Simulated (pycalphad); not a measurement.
CALPHAD calculation (pycalphad, COST 507 light-alloy database (1999)), 1 atm. The database dates from 1999; later assessments differ in places, in temperatures and in the compounds included. Phase fractions are per mole of atoms.

Give the equilibrium state of Al-6.45Si-0.38C (at.%) at 500 K.


```
T = 500.00 K, P = 101325 Pa, N = 1 mol of atoms
G = -15479 J/mol, H = 4846 J/mol, S = 40.65 J/(mol K)  (SER reference)
chemical potentials (J/mol): Al -15579, Si -10615, C -73517
phase             fraction      x(Al)      x(Si)       x(C)
FCC_A1              0.9275     0.9999   0.000131      1e-14
DIAMOND_A4          0.0638   1.22e-11     1.0000      1e-14
AL8SIC7             0.0087     0.5000     0.0625     0.4375
```

Give the equilibrium state of Al-6.45Si-0.38C (at.%) at 700 K.

fcc, fraction 0.931, with 0.35 Si, <0.01 C at.%; diamond (Si), fraction 0.060, with >99.99 Si, <0.01 C at.%; AL4SIC4, fraction 0.009, with 11.1 Si, 44.4 C at.%.

Database names, with the compositions (at.%) that they take in these runs: AL8SIC7: Al 50 C 44 Si 6; AL4SIC4: Al 44 C 44 Si 11. FCC_A1 is fcc; DIAMOND_A4 is diamond (Si).
